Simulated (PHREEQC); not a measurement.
Predominance of Ca at 25 °C: total Ca 7e-06 mol/kgw, in an inert sodium salt; pH is set by adding NaOH or an inert acid, and the ionic strength runs from 0.10 to 0.42 mol/kgw over the map. No CO2 enters from the air. The second axis is log10 of total P in mol/kgw; Ca is present as Ca, under 0.21 atm of O2. Only these solids could form: Portlandite, Hydroxyapatite.  Each point names the form that holds most of the Ca.

Equilibrium calculation in PHREEQC: ion-association model, wateq4f.dat.

```
log total P | pH from 1 to 9 in steps of 0.5
  -1.2 | A A A A A A A A A A A A B B B C C
 -1.53 | A A A A A A A A A A A A A B B C C
 -1.87 | A A A A A A A A A A A A A A A A D
  -2.2 | A A A A A A A A A A A A A A A A D
 -2.53 | A A A A A A A A A A A A A A A A D
 -2.87 | A A A A A A A A A A A A A A A A A
  -3.2 | A A A A A A A A A A A A A A A A A
 -3.53 | A A A A A A A A A A A A A A A A A
 -3.87 | A A A A A A A A A A A A A A A A A
  -4.2 | A A A A A A A A A A A A A A A A A
 -4.53 | A A A A A A A A A A A A A A A A A
 -4.87 | A A A A A A A A A A A A A A A A A
  -5.2 | A A A A A A A A A A A A A A A A A
```

Key: A = Ca+2, B = CaHPO4 (aq), C = CaPO4-, D = Hydroxyapatite (solid).

Phases and species missing from the database can't appear, and slow reactions may keep a real system off this map. H3PO4, which wateq4f.dat lacks, is added to it with the constant of phreeqc.dat.
